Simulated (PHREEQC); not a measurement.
PHREEQC input (ion-association model, wateq4f.dat):

```
SOLUTION 1
  temp 20
  units mmol/kgw
  pH 7 charge
  F 152.053
  K 0.053
  Si 19
END
```

Output (species under 1e-08 mol/kgw left out):

```
Initial solution 1.

-----------------------------Solution composition------------------------------

	Elements           Molality       Moles

	F                 1.521e-01   1.521e-01
	K                 5.300e-05   5.300e-05
	Si                1.900e-02   1.900e-02

----------------------------Description of solution----------------------------

                                       pH  =   1.481      Charge balance
                                       pe  =   4.000
                        Activity of water  =   0.998
                 Ionic strength (mol/kgw)  =   5.796e-02
                       Mass of water (kg)  =   1.000e+00
                 Total alkalinity (eq/kg)  =  -1.520e-01
                       Temperature (°C)  =  20.00
                  Electrical balance (eq)  =  -1.475e-10
 Percent error, 100*(Cat-|An|)/(Cat+|An|)  =  -0.00
                               Iterations  =  13
                                  Total H  = 1.110884e+02
                                  Total O  = 5.550622e+01

----------------------------Distribution of species----------------------------

                                               Log       Log       Log    mole V
   Species          Molality    Activity  Molality  Activity     Gamma  cm³/mol

   H+              3.891e-02   3.303e-02    -1.410    -1.481    -0.071      0.00
   H2O             5.551e+01   9.984e-01     1.744    -0.001     0.000     18.05
F             1.521e-01
   HF              3.095e-02   3.136e-02    -1.509    -1.504     0.006     (0)
   SiF6-2          1.900e-02   8.501e-03    -1.721    -2.071    -0.349     (0)
   H2F2            3.023e-03   3.063e-03    -2.520    -2.514     0.006     (0)
   F-              8.623e-04   6.922e-04    -3.064    -3.160    -0.095     (0)
   HF2-            9.951e-05   7.988e-05    -4.002    -4.098    -0.095     (0)
K             5.300e-05
   K+              5.300e-05   4.263e-05    -4.276    -4.370    -0.095     (0)
Si            1.900e-02
   SiF6-2          1.900e-02   8.501e-03    -1.721    -2.071    -0.349     (0)
   H4SiO4          2.635e-08   2.671e-08    -7.579    -7.573     0.006     (0)

------------------------------Saturation indices-------------------------------

  Phase               SI** log IAP   log K(293 K,   1 atm)

  Chalcedony       -3.96     -7.57   -3.61  SiO2
  Cristobalite     -3.92     -7.57   -3.66  SiO2
  H2(g)           -10.96    -14.09   -3.13  H2
  H2O(g)           -1.64     -0.00    1.64  H2O
  O2(g)           -62.99    -65.84   -2.85  O2
  Quartz           -3.52     -7.57   -4.06  SiO2
  Silicagel        -4.50     -7.57   -3.07  SiO2
  SiO2(a)          -4.82     -7.57   -2.75  SiO2

**For a gas, SI = log10(fugacity). Fugacity = pressure * phi / 1 atm.
  For ideal gases, phi = 1.
```

This is a speciation only: nothing precipitates in the calculation. Complexes and solids missing from the database can't appear. SiF6-2 is the database's only silicon fluoride. Rows of some solids may be left out of the saturation table. The pe isn't typed and stays at its default of 4, so the indices of metals, sulfur and redox gases mean little.
